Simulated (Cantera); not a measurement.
A perfectly stirred reactor is fed with 0.338 % C2H4, 0.387 % O2, 99.3 % N2, equivalence ratio 2.6, at 1.50 bar; it is held at 1550 K, and followed from long to short residence time.

Model: GRI-Mech 3.0 (53 species, 325 reactions), integrated in Cantera. GRI-Mech 3.0 was tuned for natural gas; its chemistry of ethylene as a main component is partial and can be far from experiment.

Problem. Predict: x(C2H4) at τ = 4.30 s; x(O2) at τ = 4.30 s; x(H) at τ = 4.30 s; x(CH3) at τ = 4.30 s; x(CO2) at τ = 4.30 s; x(C2H4) at τ = 0.120 s; x(O2) at τ = 0.120 s; x(H) at τ = 0.120 s; x(CH3) at τ = 0.120 s; x(CO2) at τ = 0.120 s.

Solution. x(C2H4) at τ = 4.30 s: 8.70e-6
x(O2) at τ = 4.30 s: 2.98e-5
x(H) at τ = 4.30 s: 2.97e-6
x(CH3) at τ = 4.30 s: 4.91e-6
x(CO2) at τ = 4.30 s: 0.000949
x(C2H4) at τ = 0.120 s: 5.67e-5
x(O2) at τ = 0.120 s: 0.000169
x(H) at τ = 0.120 s: 1.53e-5
x(CH3) at τ = 0.120 s: 1.41e-5
x(CO2) at τ = 0.120 s: 0.000767
